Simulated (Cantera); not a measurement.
Mixture: C2H4 : O2 : N2 = 1 : 6.38 : 34.5 (molar parts), equivalence ratio 0.47, at 488 Torr, adiabatic and at constant volume. Ignition delay is the time to a rise of 400 K.

Computed with Cantera and GRI-Mech 3.0 (53 species, 325 reactions). GRI-Mech 3.0 was tuned for natural gas; its chemistry of ethylene as a main component is partial and can be far from experiment. Where the delays flatten at high temperature, the 400 K rule measures the pace of heat release, not the induction time.

Predict: delay at 1300 K; delay at 1500 K; delay at 1700 K; delay at 1900 K; apparent activation energy between 1800 and 2000 K.


- delay at 1300 K = 0.207 ms
- delay at 1500 K = 77.8 µs
- delay at 1700 K = 40.1 µs
- delay at 1900 K = 24.0 µs
- apparent activation energy between 1800 and 2000 K = 66 kJ/mol
